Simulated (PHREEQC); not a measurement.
Predominance of As at 25 °C: total As 2e-06 mol/kgw, in an inert sodium salt; pH is set by adding NaOH or an inert acid, and the ionic strength runs from 0.10 to 0.24 mol/kgw over the map. No CO2 enters from the air. The second axis is pe, inside the stability field of water, with full redox equilibrium. Solids allowed: Arsenolite, As_native. Others were left out.  Each point names the form that holds most of the As.

All values are PHREEQC results (ion-association model, wateq4f.dat), not measurements.

Question: At pe = 7, how does the predominant form change with pH (grid from 1 to 13, step 1)?

Answer: H3AsO3 (aq) at pH 1 to 2; H2AsO4- at pH 3 to 6; HAsO4-2 at pH 7 to 11; AsO4-3 at pH 12 to 13.

Question: At pe = 10, how does the predominant form change with pH (grid from 1 to 10, step 1)?

Answer: H3AsO4 (aq) at pH 1 to 2; H2AsO4- at pH 3 to 6; HAsO4-2 at pH 7 to 10.

Phases and species missing from the database can't appear, and slow reactions may keep a real system off this map.
